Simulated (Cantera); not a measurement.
Feed: 1 mol acetone, 0.074 mol O₂, held at 1398.15 K and 830000 Pa.

Equilibrium computed with Cantera from the NASA thermochemical tables; the gas is ideal and each condensed phase is pure. Candidate condensed phases: C, C₆H₆, C₇H₈, C₈H₁₈, H₂O; 110 gas species. The feed counts by its element totals alone. Equilibrium is a limit: real reactors are often held back by kinetics, nucleation or transport.

Base state: H₂ 0.700, CO 0.275, CH₄ 0.0177, H₂O 0.00605, CO₂ 0.00110 (mole fractions); condensed: C(graphite).

**Question.** What changes in the equilibrium state with this change: temperature from 1398.15 K to 1073.15 K?

**Answer.** 
| species | before | after |
|---|---|---|
| H₂ | 0.700 | 0.564 |
| CO | 0.275 | 0.174 |
| CH₄ | 0.0177 | 0.121 |
| CO₂ | 0.00110 | 0.0351 |
| H₂O | 0.00605 | 0.105 |
| C(graphite), mol | 1.81 | 1.92 |

**Question.** What changes in the equilibrium state with this change: 1.8 mol CH₄ added?

**Answer.** 
```json
[
 {"species": "H₂", "before": "0.700", "after": "0.823"},
 {"species": "CO", "before": "0.275", "after": "0.148"},
 {"species": "CH₄", "before": "0.0177", "after": "0.0246"},
 {"species": "CO₂", "before": "0.00110", "after": "0.000318"},
 {"species": "H₂O", "before": "0.00605", "after": "0.00382"},
 {"species": "C₂H₄", "before": "8.49e-6", "after": "1.18e-5"},
 {"species": "C(graphite), mol", "before": "1.81", "after": "3.50"}
]
```

**Question.** What changes in the equilibrium state with this change: temperature from 1398.15 K to 2273 K?

**Answer.** 
```csv
species,before,after
H₂,0.700,0.717
CO,0.275,0.277
C₂H₂ (acetylene),1.72e-6,0.00270
CH₄,0.0177,0.000964
H₂O,0.00605,7.46e-5
H,1.38e-6,0.00247
CO₂,0.00110,5.22e-6
CH₃,6.99e-7,6.27e-5
C₂H₄,8.49e-6,2.84e-5
"C(graphite), mol",1.81,1.83
```
